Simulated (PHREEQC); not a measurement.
Solution (75 °C): 0.0036 mol/kgw LiOH and 0.0016 mol/kgw Na2SiO3. Closed to the air; pH follows from the charge balance.

Equilibrium calculation in PHREEQC: ion-association model, wateq4f.dat.

Q: Give the saturation index SI = log(IAP/K) of Chalcedony (SiO2), SiO2(a) (SiO2), Quartz (SiO2), before anything precipitates. Which could form?

A: Chalcedony -0.94; SiO2(a) -1.63; Quartz -0.64. All of them are undersaturated. (pH 10.39.)

Away from 25 °C the constants follow the database's enthalpies or fits; those with neither stay at their 25 °C values.
